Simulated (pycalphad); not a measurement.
Phase fractions of Al-6.717Si-0.2539C (wt.%)

Computed with pycalphad from the COST 507 light-alloy database (1999), at 1 atm. These are 1990s assessments: newer ones move some temperatures and phases. Amounts are mole fractions of atoms.

```tsv
T (°C)	liquid	AL4C3	AL8SIC7	fcc	diamond (Si)	AL4SIC4
1577	0.998	0.002	-	-	-	-
1527	0.994	0.006	-	-	-	-
1477	0.991	0.009	-	-	-	-
1427	0.989	0.011	-	-	-	-
1377	0.988	0.012	-	-	-	-
1327	0.988	0.012	-	-	-	-
1277	0.987	0.013	-	-	-	-
1227	0.987	0.013	-	-	-	-
1177	0.987	0.013	-	-	-	-
1127	0.987	0.013	-	-	-	-
1077	0.987	-	0.013	-	-	-
1027	0.987	-	0.013	-	-	-
977	0.987	-	0.013	-	-	-
927	0.987	-	0.013	-	-	-
877	0.987	-	0.013	-	-	-
827	0.987	-	0.013	-	-	-
777	0.987	-	0.013	-	-	-
727	0.987	-	0.013	-	-	-
677	0.987	-	0.013	-	-	-
627	0.987	-	0.013	-	-	-
577	-	-	-	0.938	0.049	0.013
527	-	-	-	0.933	0.054	0.013
477	-	-	-	0.930	0.057	0.013
427	-	-	-	0.927	0.060	0.013
377	-	-	0.013	0.925	0.062	-
327	-	-	0.013	0.924	0.063	-
277	-	-	0.013	0.924	0.063	-
227	-	-	0.013	0.923	0.064	-
```

Database names, with the compositions (at.%) that they take in these runs: AL4C3: Al 57 C 43; AL8SIC7: Al 50 C 44 Si 6; AL4SIC4: Al 44 C 44 Si 11.
